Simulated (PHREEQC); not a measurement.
PHREEQC input (ion-association model, wateq4f.dat):

```
SOLUTION 1
  temp 20
  units mol/kgw
  pH 7 charge
  N(5) 0.0022
  Ni 0.0047
  Cl 0.1272
  Na 0.12
  C(4) 1 CO2(g) -3.4
END
```

Output (species under 1e-12 mol/kgw left out):

```
Initial solution 1.

-----------------------------Solution composition------------------------------

	Elements           Molality       Moles

	C(4)              1.868e-05   1.868e-05  Equilibrium with CO2(g)
	Cl                1.272e-01   1.272e-01
	N(5)              2.200e-03   2.200e-03
	Na                1.200e-01   1.200e-01
	Ni                4.700e-03   4.700e-03

----------------------------Description of solution----------------------------

                                       pH  =   5.499      Charge balance
                                       pe  =   4.000
                        Activity of water  =   0.996
                 Ionic strength (mol/kgw)  =   1.329e-01
                       Mass of water (kg)  =   1.000e+00
                 Total alkalinity (eq/kg)  =   2.138e-11
                       Total CO2 (mol/kg)  =   1.868e-05
                       Temperature (°C)  =  20.00
                  Electrical balance (eq)  =   2.256e-11
 Percent error, 100*(Cat-|An|)/(Cat+|An|)  =   0.00
                               Iterations  =  14
                                  Total H  = 1.110124e+02
                                  Total O  = 5.551286e+01

----------------------------Distribution of species----------------------------

                                               Log       Log       Log    mole V
   Species          Molality    Activity  Molality  Activity     Gamma  cm³/mol

   H+              3.885e-06   3.166e-06    -5.411    -5.499    -0.089      0.00
   OH-             2.880e-09   2.135e-09    -8.541    -8.671    -0.130     (0)
   H2O             5.551e+01   9.957e-01     1.744    -0.002     0.000     18.05
C(4)          1.868e-05
   CO2             1.513e-05   1.560e-05    -4.820    -4.807     0.013     (0)
   HCO3-           2.636e-06   2.036e-06    -5.579    -5.691    -0.112     (0)
   NiHCO3+         5.264e-07   4.040e-07    -6.279    -6.394    -0.115     (0)
   NiCO3           2.799e-07   2.886e-07    -6.553    -6.540     0.013     (0)
   NaHCO3          1.023e-07   1.055e-07    -6.990    -6.977     0.013     (0)
   CO3-2           7.605e-11   2.709e-11   -10.119   -10.567    -0.448     (0)
   NaCO3-          4.655e-11   3.596e-11   -10.332   -10.444    -0.112     (0)
Cl            1.272e-01
   Cl-             1.265e-01   9.423e-02    -0.898    -1.026    -0.128     (0)
   NiCl+           4.433e-04   3.402e-04    -3.353    -3.468    -0.115     (0)
   NiCl2           1.129e-04   1.164e-04    -3.947    -3.934     0.013     (0)
N(5)          2.200e-03
   NO3-            2.200e-03   1.610e-03    -2.658    -2.793    -0.136     (0)
Na            1.200e-01
   Na+             1.200e-01   9.213e-02    -0.921    -1.036    -0.115     (0)
   NaHCO3          1.023e-07   1.055e-07    -6.990    -6.977     0.013     (0)
   NaCO3-          4.655e-11   3.596e-11   -10.332   -10.444    -0.112     (0)
Ni            4.700e-03
   Ni+2            4.143e-03   1.437e-03    -2.383    -2.842    -0.460     (0)
   NiCl+           4.433e-04   3.402e-04    -3.353    -3.468    -0.115     (0)
   NiCl2           1.129e-04   1.164e-04    -3.947    -3.934     0.013     (0)
   NiHCO3+         5.264e-07   4.040e-07    -6.279    -6.394    -0.115     (0)
   NiCO3           2.799e-07   2.886e-07    -6.553    -6.540     0.013     (0)
   NiOH+           5.686e-08   4.364e-08    -7.245    -7.360    -0.115     (0)
   Ni(OH)2         1.379e-11   1.422e-11   -10.861   -10.847     0.013     (0)

------------------------------Saturation indices-------------------------------

  Phase               SI** log IAP   log K(293 K,   1 atm)

  Bunsenite        -4.59      8.15   12.75  NiO
  CO2(g)           -3.40     -4.81   -1.41  CO2
  H2(g)           -19.00    -22.13   -3.13  H2
  H2O(g)           -1.64     -0.00    1.64  H2O
  Halite           -3.63     -2.06    1.57  NaCl
  Nahcolite        -6.13     -6.73   -0.59  NaHCO3
  Natron          -11.15    -12.66   -1.51  Na2CO3:10H2O
  Ni(OH)2          -2.27      8.15   10.42  Ni(OH)2
  O2(g)           -46.92    -49.77   -2.85  O2
  Thermonatrite   -12.80    -12.64    0.16  Na2CO3:H2O
  Trona           -18.80    -19.37   -0.57  NaHCO3:Na2CO3:2H2O

**For a gas, SI = log10(fugacity). Fugacity = pressure * phi / 1 atm.
  For ideal gases, phi = 1.
```

Precipitation was switched off in this run. Species that the database lacks are ignored. Rows of some solids may be left out of the saturation table. The pe isn't typed and stays at its default of 4, so the indices of metals, sulfur and redox gases mean little.
